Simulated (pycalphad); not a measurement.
Computed with pycalphad from the COST 507 light-alloy database (1999), at 1 atm. These are 1990s assessments: newer ones move some temperatures and phases. The system is extrapolated from its subsystems; higher-order compounds may be missing.

Q: How does the equilibrium phase assembly of Si-82.3Al-5.8Cu (at.%) change on cooling from 2350 K to 550 K?

A: 
```
T (K)                  phases above                      phases below
-----  ----------------------------  --------------------------------
860.2                        LIQUID               DIAMOND_A4 + LIQUID
826.6           DIAMOND_A4 + LIQUID      DIAMOND_A4 + FCC_A1 + LIQUID
785.2  DIAMOND_A4 + FCC_A1 + LIQUID  ALCU_THETA + DIAMOND_A4 + FCC_A1
```
Changes were sought between steps of 75 K, so a narrower field can be missed.

Database names, with the compositions (at.%) that they take in these runs: ALCU_THETA: Al 67 Cu 32. FCC_A1 is fcc; DIAMOND_A4 is diamond (Si).
